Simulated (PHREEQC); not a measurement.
2.9 g of hydrous ferric oxide (600 m²/g; 0.2 weak and 0.005 strong sites per Fe, Dzombak-Morel constants, diffuse double layer) in 1 kg of water with 0.001 mol/kgw of an inert sodium salt and 0.0051 mol/kgw NaAsO2, at 25 °C; the pH is set by adding NaOH or the inert anion's acid. No oxygen is let in. The system is closed to CO2. No solid was allowed to form.

Computed with PHREEQC (ion-association model, wateq4f.dat).

Predict surface charge σ (C/m²), surface potential ψ (mV) at pH = 6.67, 8, 12.


```json
[
 {"pH": "6.67", "surface charge σ (C/m²)": "0.016", "surface potential ψ (mV)": "66"},
 {"pH": "8", "surface charge σ (C/m²)": "0.001", "surface potential ψ (mV)": "5"},
 {"pH": "12", "surface charge σ (C/m²)": "-0.185", "surface potential ψ (mV)": "-163"}
]
```
